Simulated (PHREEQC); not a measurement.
Part of a PHREEQC output (ion-association model, phreeqc.dat) (species under 1e-09 mol/kgw left out):

```
Initial solution 1.

-----------------------------Solution composition------------------------------

	Elements           Molality       Moles

	F                 2.300e-03   2.300e-03
	Na                9.900e-04   9.900e-04
	P                 9.900e-04   9.900e-04

----------------------------Description of solution----------------------------

                                       pH  =   3.058      Charge balance
                                       pe  =   4.000
    Specific Conductance (µS/cm,  25°C)  = 438
                        Density (g/cm³)  =   0.99716
                               Volume (L)  =   1.00301
                        Activity of water  =   1.000
                 Ionic strength (mol/kgw)  =   1.905e-03
                       Mass of water (kg)  =   1.000e+00
                 Total alkalinity (eq/kg)  =  -2.300e-03
                       Temperature (°C)  =  25.00
                  Electrical balance (eq)  =   7.121e-17
 Percent error, 100*(Cat-|An|)/(Cat+|An|)  =   0.00
                               Iterations  =   9
                                  Total H  = 1.110167e+02
                                  Total O  = 5.551018e+01

----------------------------Distribution of species----------------------------

                                               Log       Log       Log    mole V
   Species          Molality    Activity  Molality  Activity     Gamma  cm³/mol

   H+              9.154e-04   8.748e-04    -3.038    -3.058    -0.020      0.00
   H2O             5.551e+01   9.999e-01     1.744    -0.000     0.000     18.07
F             2.300e-03
   HF              1.271e-03   1.272e-03    -2.896    -2.896     0.000     12.50
   F-              1.018e-03   9.696e-04    -2.992    -3.013    -0.021     -1.30
   HF2-            4.967e-06   4.732e-06    -5.304    -5.325    -0.021     22.07
   NaF             5.259e-07   5.262e-07    -6.279    -6.279     0.000      7.26
Na            9.900e-04
   Na+             9.895e-04   9.430e-04    -3.005    -3.025    -0.021     -1.46
   NaF             5.259e-07   5.262e-07    -6.279    -6.279     0.000      7.26
P             9.900e-04
   H2PO4-          8.817e-04   8.407e-04    -3.055    -3.075    -0.021     33.22
   H3PO4           1.082e-04   1.083e-04    -3.966    -3.965     0.000     47.41
   HPO4-2          7.225e-08   5.967e-08    -7.141    -7.224    -0.083      6.76

------------------------------Saturation indices-------------------------------

  Phase               SI** log IAP   log K(298 K,   1 atm)

  H2(g)           -14.17    -17.27   -3.10  H2
  H2O(g)           -1.50     -0.00    1.50  H2O
  O2(g)           -54.96    -57.85   -2.89  O2

**For a gas, SI = log10(fugacity). Fugacity = pressure * phi / 1 atm.
  For ideal gases, phi = 1.
```

Problem. What share of the P does its main species hold, and what mean charge does dissolved P carry?

Solution. H2PO4- holds 89 % of the P; over all its species the charge per P is -0.89.

Precipitation was switched off in this run. Rows of some solids may be left out of the saturation table. The pe isn't typed and stays at its default of 4, so the indices of metals, sulfur and redox gases mean little.
